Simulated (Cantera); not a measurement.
A closed system holds: 1 mol Si, 0.18 mol H2O, 8.6 mol H2.

Equilibrium computed with Cantera from the NASA thermochemical tables; the gas is ideal and each condensed phase is pure. Candidate condensed phases: H2O, Si, SiO2; 18 gas species. Mutual solubility and eutectic melting of coexisting phases are not modelled. The tables hold silica as quartz up to 1696 K and as liquid above; real silica turns to tridymite and cristobalite and melts near 1996 K. Gases not in the tables: Si(OH)4. Kinetics and transport are ignored.

Stable condensed phases, one row left out:

```
T in °C \ P in Pa
              10      41     160     670    2700   11000   45000  180000  740000 3000000
   1400        A       A       A       A       A       A       B       B       B       B
   1325        A       A       A       A       A       A       B       B       B       B
   1250        A       A       A       A       A       B       B       B       B       B
   1100        A       A       A       B       B       B       B       B       B       B
   1025        A       B       B       B       B       B       B       B       B       B
    950        B       B       B       B       B       B       B       B       B       B
    875        B       B       B       B       B       B       B       B       B       B
    800        B       B       B       B       B       B       B       B       B       B
```

A: Si; B: Si + SiO2.

Problem. Give the row for 1175 °C.

Solution. 10: Si; 41: Si; 160: Si; 670: Si; 2700: Si + SiO2; 11000: Si + SiO2; 45000: Si + SiO2; 180000: Si + SiO2; 740000: Si + SiO2; 3000000: Si + SiO2.
